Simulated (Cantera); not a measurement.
A closed system holds: 1 mol Ti(NMe2)4, 16 mol NH3, at 1877 °C and 17.0 mbar.

Method: chemical equilibrium by Gibbs-energy minimisation in Cantera with the NASA 1993 tables (ideal gas, pure condensed phases). Candidate condensed phases: C, C6H6, C7H8, C8H18, Ti, TiC, TiN; 93 gas species. The feed counts by its element totals alone. TiC: taken at fixed stoichiometry. Equilibrium is a limit: real reactors are often held back by kinetics, nucleation or transport.

Base state: H2 0.751, N2 0.209, H 0.0280, HCN 0.0101, C2H2 (acetylene) 0.00145, HNC 0.000740, CN 1.22e-5 (mole fractions); condensed: C(graphite) + TiC(s).

What changes in the equilibrium state with this change: pressure from 17.0 mbar to 52.0 Pa?


```json
[
 {"species": "H2", "before": "0.751", "after": "0.644"},
 {"species": "N2", "before": "0.209", "after": "0.196"},
 {"species": "H", "before": "0.0280", "after": "0.148"},
 {"species": "HCN", "before": "0.0101", "after": "0.00908"},
 {"species": "Ti", "before": "6.66e-7", "after": "2.18e-5"},
 {"species": "CN", "before": "1.22e-5", "after": "6.77e-5"},
 {"species": "C2H2 (acetylene)", "before": "0.00145", "after": "0.00125"},
 {"species": "C(graphite), mol", "before": "6.36", "after": "6.39"},
 {"species": "TiC(s), mol", "before": "1.000", "after": "0.999"}
]
```
